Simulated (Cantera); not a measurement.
# Reactions in the system N-O-Zr

Standard-state values (1 bar) from the NASA 1993 polynomials, evaluated with Cantera. Values are per mole of reaction as written; species without (g) are pure solids or liquids, kept so even where they would boil at 1 bar. ZrN: taken at fixed stoichiometry.

Zr + 2 NO(g) ⇌ 2 N(g) + ZrO2

| T (K) | ΔH° (kJ) | ΔS° (J/K) | ΔG° (kJ) | log10 K | condensed phases |
|---|---|---|---|---|---|
| 300 | -334.6 | -103.3 | -303.6 | 52.87 | Zr(α), ZrO2(monoclinic) |
| 2475 | -322.9 | -76.9 | -132.5 | 2.80 | Zr(l), ZrO2(tetragonal) |
| 2525 | -322.9 | -76.9 | -128.7 | 2.66 | Zr(l), ZrO2(tetragonal) |
| 2575 | -322.9 | -76.9 | -124.8 | 2.53 | Zr(l), ZrO2(tetragonal) |
| 2625 | -323.0 | -77.0 | -121.0 | 2.41 | Zr(l), ZrO2(s) |
| 2675 | -323.0 | -77.0 | -117.1 | 2.29 | Zr(l), ZrO2(s) |
| 2725 | -323.0 | -77.0 | -113.3 | 2.17 | Zr(l), ZrO2(s) |
| 2775 | -323.0 | -77.0 | -109.4 | 2.06 | Zr(l), ZrO2(s) |
| 2825 | -323.1 | -77.0 | -105.6 | 1.95 | Zr(l), ZrO2(s) |
| 2875 | -323.1 | -77.0 | -101.7 | 1.85 | Zr(l), ZrO2(s) |
| 2925 | -323.1 | -77.0 | -97.9 | 1.75 | Zr(l), ZrO2(s) |
| 2975 | -235.8 | -47.4 | -94.7 | 1.66 | Zr(l), ZrO2(l) |

ZrO2 + 2 NO(g) ⇌ 2 NO2(g) + Zr

| T (K) | ΔH° (kJ) | ΔS° (J/K) | ΔG° (kJ) | log10 K | condensed phases |
|---|---|---|---|---|---|
| 300 | 983.3 | 47.2 | 969.1 | -168.74 | ZrO2(monoclinic), Zr(α) |
| 2475 | 994.0 | 39.2 | 897.0 | -18.93 | ZrO2(tetragonal), Zr(l) |
| 2525 | 994.6 | 39.4 | 895.0 | -18.52 | ZrO2(tetragonal), Zr(l) |
| 2575 | 995.2 | 39.7 | 893.0 | -18.12 | ZrO2(tetragonal), Zr(l) |
| 2625 | 995.9 | 39.9 | 891.1 | -17.73 | ZrO2(s), Zr(l) |
| 2675 | 996.5 | 40.2 | 889.1 | -17.36 | ZrO2(s), Zr(l) |
| 2725 | 997.2 | 40.4 | 887.0 | -17.00 | ZrO2(s), Zr(l) |
| 2775 | 997.8 | 40.7 | 885.0 | -16.66 | ZrO2(s), Zr(l) |
| 2825 | 998.5 | 40.9 | 883.0 | -16.33 | ZrO2(s), Zr(l) |
| 2875 | 999.2 | 41.1 | 880.9 | -16.00 | ZrO2(s), Zr(l) |
| 2925 | 999.9 | 41.4 | 878.9 | -15.69 | ZrO2(s), Zr(l) |
| 2975 | 913.2 | 12.0 | 877.5 | -15.41 | ZrO2(l), Zr(l) |

O(g) + ZrN ⇌ NO(g) + Zr

```tsv
T (K)	ΔH° (kJ)	ΔS° (J/K)	ΔG° (kJ)	log10 K	condensed phases
300	207.3	49.6	192.5	-33.51	ZrN(s), Zr(α)
2475	211.4	41.9	107.6	-2.27	ZrN(s), Zr(l)
2525	211.1	41.8	105.5	-2.18	ZrN(s), Zr(l)
2575	210.8	41.7	103.5	-2.10	ZrN(s), Zr(l)
2625	210.5	41.6	101.4	-2.02	ZrN(s), Zr(l)
2675	210.1	41.4	99.3	-1.94	ZrN(s), Zr(l)
2725	209.8	41.3	97.2	-1.86	ZrN(s), Zr(l)
2775	209.4	41.2	95.2	-1.79	ZrN(s), Zr(l)
2825	209.0	41.0	93.1	-1.72	ZrN(s), Zr(l)
2875	208.6	40.9	91.1	-1.65	ZrN(s), Zr(l)
2925	208.2	40.8	89.0	-1.59	ZrN(s), Zr(l)
2975	207.8	40.6	87.0	-1.53	ZrN(s), Zr(l)
```
